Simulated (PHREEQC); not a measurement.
Dissolve 0.002 mol/kgw H2SO4 and 0.015 mol/kgw FeCl3 at 8.9 °C. Closed to the air; pH follows from the charge balance.

All values are PHREEQC results (ion-association model, phreeqc.dat), not measurements.

Problem. Give the saturation index SI = log(IAP/K) of Hematite (Fe2O3), Goethite (FeOOH), before anything precipitates. Which could form?

Solution. Hematite +10.43; Goethite +4.25. Supersaturated: Hematite, Goethite. (pH 2.22.)

At this temperature some constants are extrapolated from 25 °C, and those without enthalpy data are left unchanged.

A positive SI says that a solid can form, not how fast.
